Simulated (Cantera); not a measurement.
**Thermodynamics of halide evaporation, hydrolysis and transport, feed SrF₂ + HF + H₂**

Feed: 1 mol SrF₂, 3.1 mol HF, a varied amount of H₂, equilibrated at 1.33 mbar.

Cantera equilibrium calculation (NASA polynomials, part measured and part estimated; ideal gas, pure solids and liquids). Candidate condensed phases: Sr, SrF₂; 14 gas species. Rates play no part.

Stable condensed phases:

```
T in K \ n(H₂) in mol
         12 16 20 25 32 41 52 66 84
   1798   A  A  A  A  A  A  A  A  A
   1748   A  A  A  A  A  A  A  A  A
   1698   A  A  A  A  A  A  A  A  A
   1648   B  B  B  B  B  A  A  A  A
   1598   B  B  B  B  B  B  B  B  A
   1548   B  B  B  B  B  B  B  B  B
   1498   B  B  B  B  B  B  B  B  B
   1448   B  B  B  B  B  B  B  B  B
   1398   B  B  B  B  B  B  B  B  B
   1348   B  B  B  B  B  B  B  B  B
   1298   B  B  B  B  B  B  B  B  B
```

A: gas only; B: SrF₂.
